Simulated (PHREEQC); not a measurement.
Predominance of As at 40 °C: total As 0.0001 mol/kgw, in an inert sodium salt; pH is set by adding NaOH or an inert acid, and the ionic strength runs from 0.10 to 0.56 mol/kgw over the map. No CO2 enters from the air. The second axis is pe, inside the stability field of water, with full redox equilibrium. Only these solids could form: Arsenolite, As_native.  Each point names the form that holds most of the As.

All values are PHREEQC results (ion-association model, wateq4f.dat), not measurements.

### Question
Which form predominates at each of these points? (1) pH 4, pe 8 (Eh 0.50 V); (2) pH 8, pe 5 (Eh 0.31 V); (3) pH 5, pe 11 (Eh 0.68 V); (4) pH 1, pe 12 (Eh 0.75 V); (5) pH 13, pe -3 (Eh -0.19 V).

### Answer
(1) H2AsO4-; (2) HAsO4-2; (3) H2AsO4-; (4) H3AsO4 (aq); (5) AsO4-3.

Phases and species missing from the database can't appear, and slow reactions may keep a real system off this map. Away from 25 °C the constants follow the database's enthalpies or fits; those with neither stay at their 25 °C values.
